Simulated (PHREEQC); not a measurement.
PHREEQC input (ion-association model, phreeqc.dat):

```
SOLUTION 1
  temp 55
  units mol/kgw
  pH 7 charge
  N(5) 0.22
  Zn 0.11
END
```

Output:

```
Initial solution 1.

-----------------------------Solution composition------------------------------

	Elements           Molality       Moles

	N(5)              2.200e-01   2.200e-01
	Zn                1.100e-01   1.100e-01

----------------------------Description of solution----------------------------

                                       pH  =   4.814      Charge balance
                                       pe  =   4.000
    Specific Conductance (µS/cm,  55°C)  = 31835
                        Density (g/cm³)  =   1.00207
                               Volume (L)  =   1.01873
                        Activity of water  =   0.994
                 Ionic strength (mol/kgw)  =   3.300e-01
                       Mass of water (kg)  =   1.000e+00
                 Total alkalinity (eq/kg)  =   7.084e-12
                       Temperature (°C)  =  55.00
                  Electrical balance (eq)  =   1.104e-09
 Percent error, 100*(Cat-|An|)/(Cat+|An|)  =   0.00
                               Iterations  =   7
                                  Total H  = 1.110125e+02
                                  Total O  = 5.616624e+01

----------------------------Distribution of species----------------------------

                                               Log       Log       Log    mole V
   Species          Molality    Activity  Molality  Activity     Gamma  cm³/mol

   H+              1.997e-05   1.536e-05    -4.700    -4.814    -0.114      0.00
   OH-             7.266e-09   4.738e-09    -8.139    -8.324    -0.186     -2.82
   H2O             5.551e+01   9.944e-01     1.744    -0.002     0.000     18.28
H(0)          2.361e-21
   H2              1.180e-21   1.274e-21   -20.928   -20.895     0.033     28.58
N(5)          2.200e-01
   NO3-            2.200e-01   1.398e-01    -0.658    -0.855    -0.197     31.97
O(0)          0.000e+00
   O2              0.000e+00   0.000e+00   -41.831   -41.798     0.033     32.16
Zn            1.100e-01
   Zn+2            1.100e-01   2.555e-02    -0.959    -1.593    -0.634    -25.73
   ZnOH+           1.996e-05   1.434e-05    -4.700    -4.843    -0.144     (0)
   Zn(OH)2         1.249e-09   1.348e-09    -8.903    -8.870     0.033     (0)
   Zn(OH)3-        3.841e-16   2.759e-16   -15.416   -15.559    -0.144     (0)
   Zn(OH)4-2       1.062e-23   2.831e-24   -22.974   -23.548    -0.574     (0)

------------------------------Saturation indices-------------------------------

  Phase               SI** log IAP   log K(328 K,   1 atm)

  H2(g)           -17.76    -20.89   -3.14  H2
  H2O(g)           -0.81     -0.00    0.81  H2O
  O2(g)           -38.75    -41.80   -3.05  O2
  Zn(OH)2(e)       -3.47      8.03   11.50  Zn(OH)2

**For a gas, SI = log10(fugacity). Fugacity = pressure * phi / 1 atm.
  For ideal gases, phi = 1.
```

No solid was allowed to form. Constants without temperature data keep their 25 °C values here. Rows of some solids may be left out of the saturation table. The pe isn't typed and stays at its default of 4, so the indices of metals, sulfur and redox gases mean little. Solids whose constants lack an enthalpy keep their 25 °C log K in the table.
